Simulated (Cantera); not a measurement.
Equilibrium for silicon carbide growth: SiHCl3 + C3H8 + H2

Input: 1 mol SiHCl3, 0.2 mol C3H8, a varied amount of H2, at 0.740 bar.

Cantera equilibrium calculation (NASA polynomials, part measured and part estimated; ideal gas, pure solids and liquids). Candidate condensed phases: C, C6H6, C7H8, C8H18, Si, SiC; 109 gas species. Mutual solubility and eutectic melting of coexisting phases are not modelled. The tables' values for SiCl3 are old estimates. Kinetics and transport are ignored.

Stable condensed phases:

```
T in K \ n(H2) in mol
          13  22  36  60  98 160 270 440 730
   2475    A   A   A   A   A   A   B   B   B
   2425    A   A   A   A   A   A   B   B   B
   2375    A   A   A   A   A   A   A   B   B
   2325    A   A   C   C   A   A   A   A   B
   2275    A   A   C   C   C   C   A   A   A
   2225    A   A   C   C   C   C   C   A   A
   2175    A   A   C   C   C   C   C   C   A
   2125    A   A   C   C   C   C   C   C   A
   2075    A   A   C   C   C   C   C   C   C
   2025    A   A   C   C   C   C   C   C   C
   1975    A   A   C   C   C   C   C   C   C
   1925    A   A   C   C   C   C   C   C   C
   1875    A   A   C   C   C   C   C   C   C
```

A: SiC; B: gas only; C: Si + SiC.
